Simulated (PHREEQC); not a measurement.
Part of a PHREEQC output (Pitzer model, pitzer.dat) (species under 1e-09 mol/kgw left out):

```
Initial solution 1.

-----------------------------Solution composition------------------------------

	Elements           Molality       Moles

	C(4)              3.600e-02   3.600e-02
	Cl                5.800e+00   5.800e+00
	Na                5.836e+00   5.836e+00

----------------------------Description of solution----------------------------

                                       pH  =   7.187      Charge balance
                                       pe  =   4.000
    Specific Conductance (µS/cm,  25°C)  = 244337
                        Density (g/cm³)  =   1.18995
                               Volume (L)  =   1.12777
                        Activity of water  =   0.768
                 Ionic strength (mol/kgw)  =   5.837e+00
                       Mass of water (kg)  =   1.000e+00
                 Total alkalinity (eq/kg)  =   3.600e-02
                       Total CO2 (mol/kg)  =   3.600e-02
                       Temperature (°C)  =  25.00
                  Electrical balance (eq)  =  -5.323e-14
 Percent error, 100*(Cat-|An|)/(Cat+|An|)  =  -0.00
                               Iterations  =  17
                         Gamma iterations  =   6
                      Osmotic coefficient  =   1.25780
                         Density of water  =   0.99704
                                  Total H  = 1.110471e+02
                                  Total O  = 5.561354e+01

----------------------------Distribution of species----------------------------

                                                    MacInnes  MacInnes
                                MacInnes       Log       Log       Log    mole V
   Species          Molality    Activity  Molality  Activity     Gamma  cm³/mol

   OH-             3.501e-07   1.195e-07    -6.456    -6.923    -0.467      4.50
   H+              9.797e-09   6.504e-08    -8.009    -7.187     0.822      0.00
   H2O             5.551e+01   7.676e-01     1.744    -0.115     0.000     18.07
C(4)          3.600e-02
   HCO3-           3.465e-02   9.206e-03    -1.460    -2.036    -0.576     36.65
   CO2             6.728e-04   1.712e-03    -3.172    -2.766     0.406     34.43
   CO3-2           6.724e-04   6.481e-06    -3.172    -5.188    -2.016      8.53
Cl            5.800e+00
   Cl-             5.800e+00   3.532e+00     0.763     0.548    -0.215     20.07
Na            5.836e+00
   Na+             5.836e+00   8.970e+00     0.766     0.953     0.187      1.22

------------------------------Saturation indices-------------------------------

  Phase               SI** log IAP   log K(298 K,   1 atm)

  CO2(g)           -1.30     -2.77   -1.47  CO2
  H2O(g)           -1.62     -0.11    1.50  H2O
  Halite           -0.08      1.50    1.58  NaCl
  Nahcolite        -0.68    -11.42  -10.74  NaHCO3
  Natron           -3.61     -4.43   -0.82  Na2CO3:10H2O
  Trona            -3.55    -14.93  -11.38  Na3H(CO3)2:2H2O

**For a gas, SI = log10(fugacity). Fugacity = pressure * phi / 1 atm.
  For ideal gases, phi = 1.
```

What share of the C does its main species hold, and what mean charge does dissolved C carry?

HCO3- holds 96 % of the C; over all its species the charge per C is -1.00.

Precipitation was switched off in this run. Complexes and solids missing from the database can't appear. In brines, pH and single-ion activities rest on the MacInnes convention. Rows of some solids may be left out of the saturation table. The pe isn't typed and stays at its default of 4, so the indices of metals, sulfur and redox gases mean little.
